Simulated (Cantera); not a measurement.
An adiabatic, constant-pressure homogeneous reactor starts with 4.79 % C2H4, 20.0 % O2, 75.2 % N2, at 1025 K and 1.00 bar.

Model: GRI-Mech 3.0 (53 species, 325 reactions), integrated in Cantera. GRI-Mech 3.0 was tuned for natural gas; its chemistry of ethylene as a main component is partial and can be far from experiment.

**Question.** Predict: time of steepest temperature rise; temperature at 0.400 s; equilibrium temperature; x(O2) at 0.400 s.

**Answer.** 
| Property | Value |
|---|---|
| time of steepest temperature rise | 76.7 ms |
| temperature at 0.400 s | 2469 K |
| equilibrium temperature | 2469 K |
| x(O2) at 0.400 s | 0.0534 (gas-phase equilibrium 0.0534) |
